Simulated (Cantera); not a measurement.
What does this Cantera script print?

```python
import numpy as np
import cantera as ct

gas = ct.Solution("gri30.yaml")
gas.TPX = 1823, 310000, {'C2H4': 2, 'O2': 3.45, 'N2': 13}
reactor = ct.IdealGasConstPressureReactor(gas, energy="on", clone=False)
net = ct.ReactorNet([reactor])
net.rtol, net.atol = 1e-08, 1e-16
show = ['C2H4', 'O2', 'C2H6', 'O', 'C2H', 'HCN', 'N2O']
times = np.geomspace(2e-06, 6, 12)

steps = ct.SolutionArray(gas, extra=["t"])
rows = []
print(f"{'t/s':>10s}{'T/K':>9s}{'P/Pa':>11s}" + "".join(f"{s:>11s}" for s in show))
for t in times:
    while net.time < t:
        t_next = net.step()
        steps.append(gas.state, t=t_next)
    rows.append([np.interp(t, steps.t, y) for y in (steps.T, steps.P, *steps(*show).X.T)])
    print(f"{t:10.3e}{rows[-1][0]:9.1f}{rows[-1][1]:11.4g}" + "".join(f"{x:11.3e}" for x in rows[-1][2:]))
rate = np.gradient(steps.T, steps.t)
print("integrator steps:", len(steps.t))
if steps.T.max() > steps.T[0] + 200:
    print(f"time of steepest temperature rise: {steps.t[rate.argmax()]:.4e} s")
gas.TPX = 1823, 310000, {'C2H4': 2, 'O2': 3.45, 'N2': 13}
gas.equilibrate("HP")
print(f"equilibrium (HP): T = {gas.T:.1f} K  " + "  ".join(f"{s} {gas[s].X[0]:.3e}" for s in show))
```

It prints:

```
       t/s      T/K       P/Pa       C2H4         O2       C2H6          O        C2H        HCN        N2O
 2.000e-06   1824.4    3.1e+05  1.045e-01  1.839e-01  1.930e-06  1.187e-04  1.497e-07  1.934e-10  4.406e-09
 7.760e-06   3074.5    3.1e+05  1.520e-13  1.284e-03  4.361e-19  2.632e-03  2.452e-10  3.025e-05  2.707e-07
 3.011e-05   3060.6    3.1e+05  2.133e-18  1.315e-03  1.171e-23  2.762e-03  4.424e-15  8.537e-08  2.471e-07
 1.168e-04   3049.7    3.1e+05  2.012e-18  1.281e-03  1.093e-23  2.731e-03  4.089e-15  1.380e-07  2.634e-07
 4.533e-04   3045.4    3.1e+05  2.096e-18  1.224e-03  1.155e-23  2.638e-03  4.110e-15  1.853e-07  2.932e-07
 1.759e-03   3045.2    3.1e+05  2.099e-18  1.222e-03  1.157e-23  2.635e-03  4.111e-15  1.868e-07  2.943e-07
 6.823e-03   3045.2    3.1e+05  2.099e-18  1.222e-03  1.157e-23  2.635e-03  4.111e-15  1.868e-07  2.943e-07
 2.647e-02   3045.2    3.1e+05  2.099e-18  1.222e-03  1.157e-23  2.635e-03  4.111e-15  1.868e-07  2.943e-07
 1.027e-01   3045.2    3.1e+05  2.099e-18  1.222e-03  1.157e-23  2.635e-03  4.111e-15  1.868e-07  2.943e-07
 3.986e-01   3045.2    3.1e+05  2.099e-18  1.222e-03  1.157e-23  2.635e-03  4.111e-15  1.868e-07  2.943e-07
 1.546e+00   3045.2    3.1e+05  2.099e-18  1.222e-03  1.157e-23  2.635e-03  4.111e-15  1.868e-07  2.943e-07
 6.000e+00   3045.2    3.1e+05  2.099e-18  1.222e-03  1.157e-23  2.635e-03  4.111e-15  1.868e-07  2.943e-07
integrator steps: 1452
time of steepest temperature rise: 3.9362e-06 s
equilibrium (HP): T = 3045.2 K  C2H4 2.215e-18  O2 1.222e-03  C2H6 1.539e-23  O 2.635e-03  C2H 4.320e-15  HCN 1.868e-07  N2O 2.943e-07
```

Cantera simulation using GRI-Mech 3.0 (53 species, 325 reactions); the numbers are that mechanism's predictions, not measurements. GRI-Mech 3.0 was tuned for natural gas; its chemistry of ethylene as a main component is partial and can be far from experiment. Above 3000 K some thermodynamic fits are extrapolated.
